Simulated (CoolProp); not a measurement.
A single-stage vapour-compression cycle with the fluid: evaporating at 267.15 K (dew point), condensing at 316.15 K (bubble point), superheat 0 K, subcooling 8 K, compressor efficiency 0.7, no pressure losses. The same conditions are run with several fluids, on thermodynamics alone (safety and materials aside).

Model: reference Helmholtz-energy equation of state of each fluid (R21: Platzer 1990; R113: Marx 1992; R227EA: Lemmon 2016; R1234yf: Lemmon 2022; R11: Jacobsen 1992; R115: Lemmon 2016), in CoolProp. The equations of Platzer and Polt are older, rougher fits.

```csv
fluid,cooling COP,pressure ratio,discharge temperature (K),refrigerating effect (kJ/kg),volumetric capacity (kJ/m³)
R21,3.42,5.90,369.5,205,532
R113,3.36,7.78,325.8,123,117
R227EA,2.95,4.91,316.1,79.9,1020
R1234yf,3.03,4.28,322.5,112,1610
R11,3.44,6.20,348.1,156,303
R115,2.81,3.88,317.2,67.5,1910
```

The compression ends wet for: R227EA.
